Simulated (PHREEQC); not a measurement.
Predominance of As at 25 °C: total As 1e-08 mol/kgw, in an inert sodium salt; pH is set by adding NaOH or an inert acid, and the ionic strength runs from 0.0010 to 0.14 mol/kgw over the map. No CO2 enters from the air. The second axis is pe, inside the stability field of water, with full redox equilibrium. Solids allowed: Arsenolite, As_native. Others were left out.  Each point names the form that holds most of the As.

All values are PHREEQC results (ion-association model, wateq4f.dat), not measurements.

Question: At pe = -8, how does the predominant form change with pH (grid from 9 to 13, step 1)?

Answer: As_native (solid) at pH 9; H2AsO3- at pH 10 to 11; AsO4-3 at pH 12 to 13.

Phases and species missing from the database can't appear, and slow reactions may keep a real system off this map.
